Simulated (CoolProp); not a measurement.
The fluid at 298.15 K and 0.227 MPa expands adiabatically to 0.0185 MPa with isentropic efficiency 0.85. The same conditions are run with several fluids, on thermodynamics alone (safety and materials aside).

Model: reference Helmholtz-energy equation of state of each fluid (vinyl chloride: Thol 2022; R1123: Akasaka 2020; hydrogen chloride: Thol 2018; R22: Kamei 1995; propylene: Lemmon 2013), in CoolProp.

Problem. Rank vinyl chloride, R1123, hydrogen chloride, R22, propylene by work (kJ/kg), highest first.

Solution. propylene (104), hydrogen chloride (103), vinyl chloride (68.5), R1123 (54.1), R22 (49.2)

```json
[
 {"fluid": "vinyl chloride", "final temperature (K)": "224.3", "final phase": "two-phase, vapour fraction 0.961", "final density (kg/m³)": "0.651"},
 {"fluid": "R1123", "final temperature (K)": "225.5", "final phase": "gas", "final density (kg/m³)": "0.814"},
 {"fluid": "hydrogen chloride", "final temperature (K)": "167.1", "final phase": "gas", "final density (kg/m³)": "0.489"},
 {"fluid": "R22", "final temperature (K)": "211.4", "final phase": "gas", "final density (kg/m³)": "0.918"},
 {"fluid": "propylene", "final temperature (K)": "220.1", "final phase": "gas", "final density (kg/m³)": "0.428"}
]
```
